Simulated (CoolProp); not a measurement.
R1234yf at 293.15 K and 1.71 MPa flows at 0.18 m/s in a round tube of 100 mm bore and 0.25 µm roughness, fully developed (64/Re and Nu = 3.66 if laminar; Colebrook and Gnielinski if turbulent). Each further row changes one setting.

Computed with CoolProp (reference Helmholtz-energy equation of state, Lemmon 2022).

```
case               Reynolds number  Darcy friction factor  pressure drop (Pa/m)  heat-transfer coefficient (W/(m² K))  mass flow (kg/h)
-----------------  ---------------  ---------------------  --------------------  ------------------------------------  ----------------
as stated                   127000                 0.0172                  3.10                                   340              5690
velocity 0.36 m/s           253000                 0.0150                  10.8                                   613             11400
diameter 200 mm             253000                 0.0150                  1.35                                   306             22700
```

Viscosity comes from a separate model (Bell 2016), an estimate that may be off by 10 % or more. Thermal conductivity comes from a separate model (Perkins 2011).
